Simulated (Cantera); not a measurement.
Standard-state values (1 bar) from the NASA 1993 polynomials, evaluated with Cantera. Values are per mole of reaction as written; species without (g) are pure solids or liquids, kept so even where they would boil at 1 bar. VO: taken at fixed stoichiometry.

Question: Between 1723 and 2623 K, where is each reaction favourable under standard conditions?
- H₂O(g) + V = VO + H₂(g)

Answer: 
- H₂O(g) + V = VO + H₂(g): ΔG° is -137 kJ at 1723 K and -136 kJ at 2623 K; it stays negative (K > 1). ΔH° is -126 kJ and ΔS° 4 J/K at 2623 K.
